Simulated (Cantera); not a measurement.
A freely propagating, adiabatic, planar premixed flame of 6.03 % C₂H₆, 16.2 % O₂, 77.8 % N₂, unburnt at 723 K and 0.270 bar; multicomponent transport, grid criteria slope 0.08 and curve 0.16, no radiation.

Detailed kinetics in Cantera: GRI-Mech 3.0 (53 species, 325 reactions). Burning velocities carry a grid error of a few per cent, more on coarse grids.

Problem. Predict: laminar burning velocity; thermal thickness; peak x(C₂H); peak x(CH₂O); peak x(C₂H₂).

Solution. 
```json
{
 "laminar_burning_velocity": "158 cm/s",
 "thermal_thickness": "1.12 mm",
 "peak x(C₂H)": "5.73e-6",
 "peak x(CH₂O)": "0.00215",
 "peak x(C₂H₂)": "0.00282"
}
```
